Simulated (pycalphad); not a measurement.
## Phase fractions of Al-4.222Si-2.29C (wt.%)

All values are pycalphad results on the COST 507 light-alloy database (1999) (1 atm), not direct measurements. The data set is of 1999 and partly superseded. Amounts are mole fractions of atoms.

```tsv
T (K)	liquid	AL4C3	AL8SIC7	fcc	AL4SIC4	diamond (Si)
1850	0.894	0.106	-	-	-	-
1800	0.890	0.110	-	-	-	-
1750	0.887	0.113	-	-	-	-
1700	0.886	0.114	-	-	-	-
1650	0.885	0.115	-	-	-	-
1600	0.884	0.116	-	-	-	-
1550	0.884	0.116	-	-	-	-
1500	0.883	0.117	-	-	-	-
1450	0.883	0.117	-	-	-	-
1400	0.883	0.117	-	-	-	-
1350	0.883	0.117	-	-	-	-
1300	0.883	0.117	-	-	-	-
1250	0.883	0.117	-	-	-	-
1200	0.885	0.016	0.099	-	-	-
1150	0.885	-	0.115	-	-	-
1100	0.885	-	0.115	-	-	-
1050	0.885	-	0.115	-	-	-
1000	0.885	-	0.115	-	-	-
950	0.885	-	0.115	-	-	-
900	0.585	-	0.115	0.301	-	-
850	-	-	-	0.873	0.113	0.014
800	-	-	-	0.869	0.113	0.018
750	-	-	-	0.866	0.113	0.022
700	-	-	-	0.863	0.113	0.024
650	-	-	0.115	0.855	-	0.031
600	-	-	0.115	0.854	-	0.032
550	-	-	0.115	0.853	-	0.032
500	-	-	0.115	0.853	-	0.032
```

Database names, with the compositions (at.%) that they take in these runs: AL4C3: Al 57 C 43; AL8SIC7: Al 50 C 44 Si 6; AL4SIC4: Al 44 C 44 Si 11.
